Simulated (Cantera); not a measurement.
Input: 1 mol SiH₂Cl₂, a varied amount of O₃, 29 mol N₂, at 0.133 bar.

Equilibrium computed with Cantera from the NASA thermochemical tables; the gas is ideal and each condensed phase is pure. Candidate condensed phases: H₂O, NH₄Cl, Si, SiO₂, Si₂N₂O, Si₃N₄; 47 gas species. N₂ is the only nitrogen source here; it is nearly inert below about 1500 K, so the nitride shown seldom forms there in practice. Mutual solubility and eutectic melting of coexisting phases are not modelled. The tables' values for SiCl₃ are old estimates. The tables hold silica as quartz up to 1696 K and as liquid above; real silica turns to tridymite and cristobalite and melts near 1996 K. Equilibrium is a limit: real reactors are often held back by kinetics, nucleation or transport.

**Question.** What condenses at these points (T in °C, n(O₃) in mol): (1225, 0.12); (1375, 0.12); (1525, 5.3); (1450, 3.3); (1450, 0.32); (1675, 0.2); (1675, 2.1); (1675, 0.12)?

**Answer.** 
| T (°C) | n(O₃) in mol | condensed phases | Si condensed (%) |
|---|---|---|---|
| 1225 | 0.12 | Si₂N₂O + Si₃N₄ | 78.5 |
| 1375 | 0.12 | Si₂N₂O | 71.5 |
| 1525 | 5.3 | SiO₂ | 100.0 |
| 1450 | 3.3 | SiO₂ | 100.0 |
| 1450 | 0.32 | SiO₂ + Si₂N₂O | 66.5 |
| 1675 | 0.2 | gas only | 0.0 |
| 1675 | 2.1 | SiO₂ | 100.0 |
| 1675 | 0.12 | gas only | 0.0 |
